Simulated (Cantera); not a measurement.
# Si + HBr + N2 (silicon etching in halogen gases)

A closed system holds: 1 mol Si, 1.8 mol HBr, 0.67 mol N2, held at 430 Pa.

Method: chemical equilibrium by Gibbs-energy minimisation in Cantera with the NASA 1993 tables (ideal gas, pure condensed phases). Candidate condensed phases: Br2, Si, Si3N4; 28 gas species. N2 is the only nitrogen source here; it is nearly inert below about 1500 K, so the nitride shown seldom forms there in practice. The tables' values for SiBr3, SiBr are old estimates; treat these amounts as uncertain. Rates play no part.

From 677 °C to 1277 °C the condensed part is Si3N4(s). The main Si-bearing gas is SiBr4 at 677 °C and SiBr2 at 1277 °C. The share of Si in condensed phases is highest at 827 °C (82.9 %) and lowest at 1277 °C (44.8 %).

```json
[
 {"T (°C)": "677", "x HBr": "0.632", "x H2": "0.200", "x SiBr2": "5.69e-6", "x N2": "0.0685", "x SiBr4": "0.0997", "x Br": "3.17e-5", "x SiBr3": "3.92e-5", "n Si3N4(s)": "0.275"},
 {"T (°C)": "727", "x HBr": "0.635", "x H2": "0.198", "x SiBr2": "3.23e-5", "x N2": "0.0679", "x SiBr4": "0.0987", "x Br": "8.39e-5", "x SiBr3": "0.000114", "n Si3N4(s)": "0.276"},
 {"T (°C)": "777", "x HBr": "0.638", "x H2": "0.196", "x SiBr2": "0.000155", "x N2": "0.0674", "x SiBr4": "0.0976", "x Br": "0.000202", "x SiBr3": "0.000298", "n Si3N4(s)": "0.276"},
 {"T (°C)": "827", "x HBr": "0.640", "x H2": "0.195", "x SiBr2": "0.000639", "x N2": "0.0671", "x SiBr4": "0.0962", "x Br": "0.000450", "x SiBr3": "0.000710", "n Si3N4(s)": "0.276"},
 {"T (°C)": "877", "x HBr": "0.640", "x H2": "0.193", "x SiBr2": "0.00231", "x N2": "0.0673", "x SiBr4": "0.0939", "x Br": "0.000933", "x SiBr3": "0.00155", "n Si3N4(s)": "0.276"},
 {"T (°C)": "927", "x HBr": "0.637", "x H2": "0.192", "x SiBr2": "0.00733", "x N2": "0.0687", "x SiBr4": "0.0893", "x Br": "0.00181", "x SiBr3": "0.00310", "n Si3N4(s)": "0.275"},
 {"T (°C)": "977", "x HBr": "0.628", "x H2": "0.190", "x SiBr2": "0.0202", "x N2": "0.0726", "x SiBr4": "0.0798", "x Br": "0.00331", "x SiBr3": "0.00553", "n Si3N4(s)": "0.270"},
 {"T (°C)": "1027", "x HBr": "0.605", "x H2": "0.189", "x SiBr2": "0.0472", "x N2": "0.0812", "x SiBr4": "0.0629", "x Br": "0.00564", "x SiBr3": "0.00844", "n Si3N4(s)": "0.261"},
 {"T (°C)": "1077", "x HBr": "0.563", "x H2": "0.191", "x SiBr2": "0.0901", "x N2": "0.0959", "x SiBr4": "0.0402", "x Br": "0.00883", "x SiBr3": "0.0104", "n Si3N4(s)": "0.244"},
 {"T (°C)": "1127", "x HBr": "0.501", "x H2": "0.201", "x SiBr2": "0.140", "x N2": "0.115", "x SiBr4": "0.0197", "x Br": "0.0125", "x SiBr3": "0.0101", "n Si3N4(s)": "0.220"},
 {"T (°C)": "1177", "x HBr": "0.428", "x H2": "0.220", "x SiBr2": "0.184", "x N2": "0.135", "x SiBr4": "0.00772", "x Br": "0.0161", "x SiBr3": "0.00795", "n Si3N4(s)": "0.195"},
 {"T (°C)": "1227", "x HBr": "0.356", "x H2": "0.243", "x SiBr2": "0.219", "x N2": "0.154", "x SiBr4": "0.00270", "x Br": "0.0195", "x SiBr3": "0.00560", "n Si3N4(s)": "0.171"},
 {"T (°C)": "1277", "x HBr": "0.290", "x H2": "0.266", "x SiBr2": "0.247", "x N2": "0.169", "x SiBr4": "0.000915", "x Br": "0.0226", "x SiBr3": "0.00376", "n Si3N4(s)": "0.149"}
]
```
x: gas mole fraction; n: condensed amount in mol.
